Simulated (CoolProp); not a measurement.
The fluid at 293.15 K and 1.66 MPa (liquid) is heated at constant pressure to 337.7 K. The same conditions are run with several fluids, on thermodynamics alone (safety and materials aside).

The numbers come from the reference Helmholtz-energy equation of state of each fluid (ammonia: Gao 2020; R143a: Lemmon and Jacobsen 2000; benzene: Thol 2012; acetone: Lemmon 2006; cyclopropane: Polt 1992) in CoolProp. The equations of Platzer and Polt are older, rougher fits.

Rank ammonia, R143a, benzene, acetone, cyclopropane by heat (kJ/kg), highest first.

ammonia (1270), cyclopropane (449), R143a (210), acetone (97.4), benzene (79.4)

```json
[
 {"fluid": "ammonia", "final phase": "gas", "final density (kg/m³)": "11.4"},
 {"fluid": "R143a", "final phase": "gas", "final density (kg/m³)": "62.3"},
 {"fluid": "benzene", "final phase": "liquid", "final density (kg/m³)": "832"},
 {"fluid": "acetone", "final phase": "liquid", "final density (kg/m³)": "741"},
 {"fluid": "cyclopropane", "final phase": "gas", "final density (kg/m³)": "31.5"}
]
```
